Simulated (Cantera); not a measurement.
A Cantera script and what it prints.

```python
import numpy as np
import cantera as ct

gas_names = """
    HCL H2
""".split()
cond_names = """
    Ti(a) Ti(b) Ti(L) TiCL2(s) TiCL3(s)
""".split()


# ... load() reads the species with a 1 bar reference pressure and builds the phases ...
species = {s.name: s for s in load("nasa_gas.yaml", gas_names) + load("nasa_condensed.yaml", cond_names)}
# Each term lists the table entries of one substance; the one whose range holds T is used.
reactions = {
    '2 HCl(g) + Ti = TiCl2 + H2(g)':
        [(-2, ['HCL']), (-1, ['Ti(a)', 'Ti(b)', 'Ti(L)']), (1, ['TiCL2(s)']), (1, ['H2'])],
    '2 TiCl3 + 3 H2(g) = 6 HCl(g) + 2 Ti':
        [(-2, ['TiCL3(s)']), (-3, ['H2']), (6, ['HCL']), (2, ['Ti(a)', 'Ti(b)', 'Ti(L)'])],
}


def pick(names, T):
    return next(species[n] for n in names if species[n].thermo.min_temp <= T <= species[n].thermo.max_temp)


results = []
for label, terms in reactions.items():
    print(label)
    print("     T/K   dH/kJ  dS/(J/K)   dG/kJ   log10 K")
    for T in [300, 350, 450, 550, 650, 750, 850, 950]:
        used = [(nu, pick(names, T)) for nu, names in terms]
        dH = sum(nu * s.thermo.h(T) for nu, s in used) / 1e6
        dS = sum(nu * s.thermo.s(T) for nu, s in used) / 1e3
        dG = dH - T * dS / 1e3
        logK = -dG * 1e6 / (ct.gas_constant * T * np.log(10))
        results.append((label, T, dH, dS, dG, logK, [s.name for _, s in used]))
        print(f"{T:8g} {dH:8.1f} {dS:8.1f} {dG:8.1f} {logK:8.2f}")
```

Output:

```
2 HCl(g) + Ti = TiCl2 + H2(g)
     T/K   dH/kJ  dS/(J/K)   dG/kJ   log10 K
     300   -330.8   -186.4   -274.9    47.87
     350   -330.0   -184.0   -265.7    39.65
     450   -328.3   -179.5   -247.5    28.73
     550   -326.3   -175.6   -229.7    21.82
     650   -324.3   -172.2   -212.4    17.06
     750   -322.2   -169.3   -195.3    13.60
     850   -320.2   -166.7   -178.5    10.97
     950   -318.2   -164.4   -161.9     8.90
2 TiCl3 + 3 H2(g) = 6 HCl(g) + 2 Ti
     T/K   dH/kJ  dS/(J/K)   dG/kJ   log10 K
     300    889.6    511.0    736.3  -128.19
     350    886.7    502.3    710.9  -106.10
     450    881.0    487.8    661.5   -76.78
     550    875.2    476.1    613.3   -58.24
     650    869.4    466.5    566.2   -45.50
     750    863.8    458.5    519.9   -36.21
     850    858.3    451.7    474.4   -29.15
     950    853.2    445.9    429.6   -23.62
```

Cantera with NASA thermochemical tables; ideal gases at 1 bar, condensed phases pure. Condensed species are held in their standard states even where they would react or evaporate.
